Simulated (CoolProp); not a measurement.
The fluid at 191.96 K and 8.2 MPa is throttled through a valve to 0.334 MPa with no heat exchange. The same conditions are run with several fluids, on thermodynamics alone (safety and materials aside).

The numbers come from the reference Helmholtz-energy equation of state of each fluid (R1234ze(E): Thol 2016; cis-2-butene: Lemmon 2005; methanol: de Reuck 1993; R22: Kamei 1995; R1336mzz(Z): McLinden 2020) in CoolProp.

Question: Rank R1234ze(E), cis-2-butene, methanol, R22, R1336mzz(Z) by temperature change (K), highest first.

Answer: cis-2-butene (+4.0), R1336mzz(Z) (+3.6), R22 (+3.3), methanol (+3.1), R1234ze(E) (+3.0)

```tsv
fluid	final density (kg/m³)
R1234ze(E)	1450
cis-2-butene	726
methanol	885
R22	1510
R1336mzz(Z)	1610
```
